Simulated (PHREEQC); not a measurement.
Part of a PHREEQC output (ion-association model, phreeqc.dat) (species under 1e-09 mol/kgw left out):

```
Initial solution 1.

-----------------------------Solution composition------------------------------

	Elements           Molality       Moles

	F                 5.184e-02   5.184e-02
	K                 1.200e-03   1.200e-03
	N(-3)             8.800e-04   8.800e-04
	Si                4.400e-04   4.400e-04

----------------------------Description of solution----------------------------

                                       pH  =   2.268      Charge balance
                                       pe  =   4.000
    Specific Conductance (µS/cm,  20°C)  = 2117
                        Density (g/cm³)  =   0.99875
                               Volume (L)  =   1.00236
                        Activity of water  =   0.999
                 Ionic strength (mol/kgw)  =   8.390e-03
                       Mass of water (kg)  =   1.000e+00
                 Total alkalinity (eq/kg)  =  -4.976e-02
                       Temperature (°C)  =  20.00
                  Electrical balance (eq)  =  -1.315e-13
 Percent error, 100*(Cat-|An|)/(Cat+|An|)  =  -0.00
                               Iterations  =  13
                                  Total H  = 1.110640e+02
                                  Total O  = 5.550622e+01

----------------------------Distribution of species----------------------------

                                               Log       Log       Log    mole V
   Species          Molality    Activity  Molality  Activity     Gamma  cm³/mol

   H+              5.870e-03   5.397e-03    -2.231    -2.268    -0.036      0.00
   H2O             5.551e+01   9.990e-01     1.744    -0.000     0.000     18.05
F             5.184e-02
   HF              4.120e-02   4.128e-02    -1.385    -1.384     0.001     12.26
   F-              6.139e-03   5.575e-03    -2.212    -2.254    -0.042     -1.33
   HF2-            9.309e-04   8.467e-04    -3.031    -3.072    -0.041     21.86
   SiF6-2          4.400e-04   3.036e-04    -3.357    -3.518    -0.161     42.44
K             1.200e-03
   K+              1.200e-03   1.090e-03    -2.921    -2.963    -0.042      8.89
N(-3)         8.800e-04
   NH4+            8.800e-04   7.969e-04    -3.056    -3.099    -0.043     17.84
Si            4.400e-04
   SiF6-2          4.400e-04   3.036e-04    -3.357    -3.518    -0.161     42.44

------------------------------Saturation indices-------------------------------

  Phase               SI** log IAP   log K(293 K,   1 atm)

  Chalcedony       -7.70    -11.31   -3.61  SiO2
  H2(g)           -12.58    -15.66   -3.09  H2
  H2O(g)           -1.63     -0.00    1.63  H2O
  NH3(g)          -12.13    -10.23    1.90  NH3
  O2(g)           -59.84    -62.69   -2.85  O2
  Quartz           -7.25    -11.31   -4.06  SiO2
  SiO2(a)          -8.55    -11.31   -2.75  SiO2

**For a gas, SI = log10(fugacity). Fugacity = pressure * phi / 1 atm.
  For ideal gases, phi = 1.
```

Question: What share of the F does its main species hold, and what mean charge does dissolved F carry?

Answer: HF holds 79 % of the F; over all its species the charge per F is -0.15.

This is a speciation only: nothing precipitates in the calculation. SiF6-2 is the database's only silicon fluoride. Rows of some solids may be left out of the saturation table. The pe isn't typed and stays at its default of 4, so the indices of metals, sulfur and redox gases mean little. The printed conductance leaves out ions that have no diffusion coefficient in the database.
